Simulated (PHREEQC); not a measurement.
PHREEQC input (ion-association model, wateq4f.dat):

```
SOLUTION 1
  temp 25
  units mg/kgw
  pH 2.15
  pe 9.2
  Na 377
  K 0.716
  Ca 999
  Mg 134
  Cl 1080
  S(6) 3090 as SO4
  Cu(2) 137
  Fe(3) 3.98
  Zn 23.8
END
```

Output (species under 1e-12 mol/kgw left out):

```
Initial solution 1.

-----------------------------Solution composition------------------------------

	Elements           Molality       Moles

	Ca                2.493e-02   2.493e-02
	Cl                3.046e-02   3.046e-02
	Cu(2)             2.156e-03   2.156e-03
	Fe(3)             7.127e-05   7.127e-05
	K                 1.831e-05   1.831e-05
	Mg                5.512e-03   5.512e-03
	Na                1.640e-02   1.640e-02
	S(6)              3.217e-02   3.217e-02
	Zn                3.641e-04   3.641e-04

----------------------------Description of solution----------------------------

                                       pH  =   2.150
                                       pe  =   9.200
                        Activity of water  =   0.998
                 Ionic strength (mol/kgw)  =   1.073e-01
                       Mass of water (kg)  =   1.000e+00
                 Total alkalinity (eq/kg)  =  -1.433e-02
                       Temperature (°C)  =  25.00
                  Electrical balance (eq)  =   1.937e-03
 Percent error, 100*(Cat-|An|)/(Cat+|An|)  =   1.41
                               Iterations  =   7
                                  Total H  = 1.110266e+02
                                  Total O  = 5.563488e+01

----------------------------Distribution of species----------------------------

                                               Log       Log       Log    mole V
   Species          Molality    Activity  Molality  Activity     Gamma  cm³/mol

   H+              8.607e-03   7.079e-03    -2.065    -2.150    -0.085      0.00
   OH-             1.866e-12   1.411e-12   -11.729   -11.850    -0.121     (0)
   H2O             5.551e+01   9.981e-01     1.744    -0.001     0.000     18.07
Ca            2.493e-02
   Ca+2            1.712e-02   6.556e-03    -1.767    -2.183    -0.417     (0)
   CaSO4           7.404e-03   7.589e-03    -2.131    -2.120     0.011     (0)
   CaHSO4+         4.049e-04   3.148e-04    -3.393    -3.502    -0.109     (0)
Cl            3.046e-02
   Cl-             3.041e-02   2.308e-02    -1.517    -1.637    -0.120     (0)
   CuCl+           4.630e-05   3.538e-05    -4.334    -4.451    -0.117     (0)
   ZnCl+           7.161e-06   5.473e-06    -5.145    -5.262    -0.117     (0)
   FeCl+2          1.278e-06   4.699e-07    -5.894    -6.328    -0.434     (0)
   CuCl2           4.279e-07   4.386e-07    -6.369    -6.358     0.011     (0)
   ZnCl2           1.290e-07   1.323e-07    -6.889    -6.879     0.011     (0)
   FeCl2+          6.232e-08   4.844e-08    -7.205    -7.315    -0.109     (0)
   ZnCl3-          4.482e-09   3.425e-09    -8.349    -8.465    -0.117     (0)
   FeCl3           1.091e-10   1.118e-10    -9.962    -9.952     0.011     (0)
   ZnCl4-2         1.077e-10   3.962e-11    -9.968   -10.402    -0.434     (0)
   CuCl3-          4.699e-11   3.591e-11   -10.328   -10.445    -0.117     (0)
   ZnOHCl          9.261e-12   9.493e-12   -11.033   -11.023     0.011     (0)
Cu(2)         2.156e-03
   Cu+2            1.451e-03   5.696e-04    -2.838    -3.244    -0.406     (0)
   CuSO4           6.583e-04   6.747e-04    -3.182    -3.171     0.011     (0)
   CuCl+           4.630e-05   3.538e-05    -4.334    -4.451    -0.117     (0)
   CuCl2           4.279e-07   4.386e-07    -6.369    -6.358     0.011     (0)
   CuOH+           1.051e-09   8.031e-10    -8.978    -9.095    -0.117     (0)
   CuCl3-          4.699e-11   3.591e-11   -10.328   -10.445    -0.117     (0)
Fe(3)         7.127e-05
   FeSO4+          5.507e-05   4.289e-05    -4.259    -4.368    -0.109     (0)
   Fe(SO4)2-       7.004e-06   5.444e-06    -5.155    -5.264    -0.109     (0)
   Fe+3            3.914e-06   6.742e-07    -5.407    -6.171    -0.764     (0)
   FeHSO4+2        2.227e-06   8.130e-07    -5.652    -6.090    -0.438     (0)
   FeOH+2          1.669e-06   6.137e-07    -5.778    -6.212    -0.434     (0)
   FeCl+2          1.278e-06   4.699e-07    -5.894    -6.328    -0.434     (0)
   FeCl2+          6.232e-08   4.844e-08    -7.205    -7.315    -0.109     (0)
   Fe(OH)2+        3.654e-08   2.865e-08    -7.437    -7.543    -0.106     (0)
   Fe2(OH)2+4      5.710e-10   1.014e-11    -9.243   -10.994    -1.751     (0)
   FeCl3           1.091e-10   1.118e-10    -9.962    -9.952     0.011     (0)
K             1.831e-05
   K+              1.762e-05   1.337e-05    -4.754    -4.874    -0.120     (0)
   KSO4-           6.952e-07   5.451e-07    -6.158    -6.264    -0.106     (0)
Mg            5.512e-03
   Mg+2            3.602e-03   1.439e-03    -2.443    -2.842    -0.398     (0)
   MgSO4           1.910e-03   1.958e-03    -2.719    -2.708     0.011     (0)
Na            1.640e-02
   Na+             1.594e-02   1.241e-02    -1.798    -1.906    -0.109     (0)
   NaSO4-          4.602e-04   3.608e-04    -3.337    -3.443    -0.106     (0)
S(6)          3.217e-02
   SO4-2           1.593e-02   5.802e-03    -1.798    -2.236    -0.439     (0)
   CaSO4           7.404e-03   7.589e-03    -2.131    -2.120     0.011     (0)
   HSO4-           5.175e-03   3.993e-03    -2.286    -2.399    -0.113     (0)
   MgSO4           1.910e-03   1.958e-03    -2.719    -2.708     0.011     (0)
   CuSO4           6.583e-04   6.747e-04    -3.182    -3.171     0.011     (0)
   NaSO4-          4.602e-04   3.608e-04    -3.337    -3.443    -0.106     (0)
   CaHSO4+         4.049e-04   3.148e-04    -3.393    -3.502    -0.109     (0)
   ZnSO4           1.169e-04   1.198e-04    -3.932    -3.921     0.011     (0)
   FeSO4+          5.507e-05   4.289e-05    -4.259    -4.368    -0.109     (0)
   Zn(SO4)2-2      1.548e-05   5.651e-06    -4.810    -5.248    -0.438     (0)
   Fe(SO4)2-       7.004e-06   5.444e-06    -5.155    -5.264    -0.109     (0)
   FeHSO4+2        2.227e-06   8.130e-07    -5.652    -6.090    -0.438     (0)
   KSO4-           6.952e-07   5.451e-07    -6.158    -6.264    -0.106     (0)
Zn            3.641e-04
   Zn+2            2.244e-04   8.810e-05    -3.649    -4.055    -0.406     (0)
   ZnSO4           1.169e-04   1.198e-04    -3.932    -3.921     0.011     (0)
   Zn(SO4)2-2      1.548e-05   5.651e-06    -4.810    -5.248    -0.438     (0)
   ZnCl+           7.161e-06   5.473e-06    -5.145    -5.262    -0.117     (0)
   ZnCl2           1.290e-07   1.323e-07    -6.889    -6.879     0.011     (0)
   ZnCl3-          4.482e-09   3.425e-09    -8.349    -8.465    -0.117     (0)
   ZnCl4-2         1.077e-10   3.962e-11    -9.968   -10.402    -0.434     (0)
   ZnOH+           1.752e-11   1.362e-11   -10.756   -10.866    -0.109     (0)
   ZnOHCl          9.261e-12   9.493e-12   -11.033   -11.023     0.011     (0)

------------------------------Saturation indices-------------------------------

  Phase               SI** log IAP   log K(298 K,   1 atm)

  Antlerite       -11.66     -3.37    8.29  Cu3(OH)4SO4
  Atacamite        -9.02     -1.68    7.34  Cu2(OH)3Cl
  Bianchite        -4.53     -6.30   -1.76  ZnSO4:6H2O
  Brochantite     -17.66     -2.32   15.34  Cu4(OH)6SO4
  Brucite         -15.38      1.46   16.84  Mg(OH)2
  Chalcanthite     -2.84     -5.48   -2.64  CuSO4:5H2O
  Cu(OH)2          -7.59      1.05    8.64  Cu(OH)2
  CuOCuSO4        -15.96     -4.43   11.53  CuO:CuSO4
  CuSO4            -8.49     -5.48    3.01  CuSO4
  Epsomite         -2.94     -5.08   -2.14  MgSO4:7H2O
  Fe(OH)2.7Cl.3     2.18     -0.86   -3.04  Fe(OH)2.7Cl0.3
  Fe(OH)3(a)       -4.61      0.28    4.89  Fe(OH)3
  Goethite          1.28      0.28   -1.00  FeOOH
  Goslarite        -4.34     -6.30   -1.96  ZnSO4:7H2O
  Gypsum            0.16     -4.42   -4.58  CaSO4:2H2O
  H2(g)           -22.70    -25.85   -3.15  H2
  H2O(g)           -1.51     -0.00    1.51  H2O
  Halite           -5.13     -3.54    1.58  NaCl
  Hematite          4.56      0.56   -4.01  Fe2O3
  Jarosite(ss)     -4.50    -14.33   -9.83  (K0.77Na0.03H0.2)Fe3(SO4)2(OH)6
  Jarosite-K       -5.76    -14.97   -9.21  KFe3(SO4)2(OH)6
  Jarosite-Na      -6.72    -12.00   -5.28  NaFe3(SO4)2(OH)6
  JarositeH        -6.85    -12.24   -5.39  (H3O)Fe3(SO4)2(OH)6
  Langite         -19.11     -2.32   16.79  Cu4(OH)6SO4:H2O
  Maghemite        -5.83      0.56    6.39  Fe2O3
  Melanothallite  -10.25     -6.52    3.73  CuCl2
  Mirabilite       -4.94     -6.06   -1.11  Na2SO4:10H2O
  O2(g)           -37.79    -40.68   -2.89  O2
  Portlandite     -20.68      2.12   22.80  Ca(OH)2
  Tenorite         -6.57      1.05    7.62  CuO
  Thenardite       -5.87     -6.05   -0.18  Na2SO4
  Zincite(c)      -10.90      0.24   11.14  ZnO
  Zincosite        -9.30     -6.29    3.01  ZnSO4
  Zn(OH)2-a       -12.21      0.24   12.45  Zn(OH)2
  Zn(OH)2-b       -11.51      0.24   11.75  Zn(OH)2
  Zn(OH)2-c       -11.96      0.24   12.20  Zn(OH)2
  Zn(OH)2-e       -11.26      0.24   11.50  Zn(OH)2
  Zn(OH)2-g       -11.47      0.24   11.71  Zn(OH)2
  Zn2(OH)2SO4     -13.55     -6.05    7.50  Zn2(OH)2SO4
  Zn2(OH)3Cl      -18.50     -3.30   15.20  Zn2(OH)3Cl
  Zn3O(SO4)2      -31.36    -12.34   19.02  ZnO:2ZnSO4
  Zn4(OH)6SO4     -33.96     -5.56   28.40  Zn4(OH)6SO4
  Zn5(OH)8Cl2     -44.86     -6.36   38.50  Zn5(OH)8Cl2
  ZnCl2           -14.36     -7.33    7.03  ZnCl2
  ZnMetal         -48.21    -22.46   25.76  Zn
  ZnO(a)          -11.07      0.24   11.31  ZnO
  ZnSO4:H2O        -5.72     -6.29   -0.57  ZnSO4:H2O

**For a gas, SI = log10(fugacity). Fugacity = pressure * phi / 1 atm.
  For ideal gases, phi = 1.
```

Precipitation was switched off in this run. Examples of supersaturated solids here: Gypsum, Hematite (slow to form). Others may be too. Complexes and solids missing from the database can't appear. Rows of some solids may be left out of the saturation table.
